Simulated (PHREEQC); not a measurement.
PHREEQC input (ion-association model, phreeqc.dat):

```
SOLUTION 1
  temp 92
  units mol/kgw
  pH 7 charge
  N(5) 0.82
  Cu(2) 0.41
  S(6) 0.00026
  Na 0.00052
END
```

Output (species under 1e-08 mol/kgw left out):

```
Initial solution 1.

-----------------------------Solution composition------------------------------

	Elements           Molality       Moles

	Cu(2)             4.100e-01   4.100e-01
	N(5)              8.200e-01   8.200e-01
	Na                5.200e-04   5.200e-04
	S(6)              2.600e-04   2.600e-04

----------------------------Description of solution----------------------------

                                       pH  =   3.290      Charge balance
                                       pe  =   4.000
    Specific Conductance (µS/cm,  92°C)  = 137763
                        Density (g/cm³)  =   1.02167
                               Volume (L)  =   1.05411
                        Activity of water  =   0.979
                 Ionic strength (mol/kgw)  =   1.230e+00
                       Mass of water (kg)  =   1.000e+00
                 Total alkalinity (eq/kg)  =  -1.949e-15
                       Temperature (°C)  =  92.00
                  Electrical balance (eq)  =  -6.511e-14
 Percent error, 100*(Cat-|An|)/(Cat+|An|)  =  -0.00
                               Iterations  =  10
                                  Total H  = 1.110139e+02
                                  Total O  = 5.796798e+01

----------------------------Distribution of species----------------------------

                                               Log       Log       Log    mole V
   Species          Molality    Activity  Molality  Activity     Gamma  cm³/mol

   H+              7.209e-04   5.124e-04    -3.142    -3.290    -0.148      0.00
   H2O             5.551e+01   9.791e-01     1.744    -0.009     0.000     18.69
Cu(2)         4.100e-01
   Cu+2            4.091e-01   6.505e-02    -0.388    -1.187    -0.799    -26.08
   Cu2(OH)2+2      3.613e-04   1.544e-04    -3.442    -3.811    -0.369     (0)
   CuSO4           1.587e-04   2.106e-04    -3.799    -3.676     0.123     17.34
   CuOH+           2.260e-06   1.243e-06    -5.646    -5.906    -0.260     (0)
N(5)          8.200e-01
   NO3-            8.200e-01   4.056e-01    -0.086    -0.392    -0.306     33.39
Na            5.200e-04
   Na+             5.200e-04   3.632e-04    -3.284    -3.440    -0.156      1.22
   NaSO4-          4.587e-08   2.799e-08    -7.338    -7.553    -0.215     20.20
S(6)          2.600e-04
   CuSO4           1.587e-04   2.106e-04    -3.799    -3.676     0.123     17.34
   SO4-2           9.738e-05   1.087e-05    -4.012    -4.964    -0.952     21.70
   HSO4-           3.890e-06   3.145e-06    -5.410    -5.502    -0.092     42.74
   NaSO4-          4.587e-08   2.799e-08    -7.338    -7.553    -0.215     20.20

------------------------------Saturation indices-------------------------------

  Phase               SI** log IAP   log K(365 K,   1 atm)

  H2(g)           -14.85    -17.97   -3.11  H2
  H2O(g)           -0.14     -0.01    0.13  H2O
  O2(g)           -35.69    -38.81   -3.11  O2

**For a gas, SI = log10(fugacity). Fugacity = pressure * phi / 1 atm.
  For ideal gases, phi = 1.
```

Precipitation was switched off in this run. Caution: at this ionic strength the ion-association model is outside its range; a Pitzer model would be the better tool where its parameters exist. Away from 25 °C the constants follow the database's enthalpies or fits; those with neither stay at their 25 °C values. Rows of some solids may be left out of the saturation table. The pe isn't typed and stays at its default of 4, so the indices of metals, sulfur and redox gases mean little. Solids whose constants lack an enthalpy keep their 25 °C log K in the table.
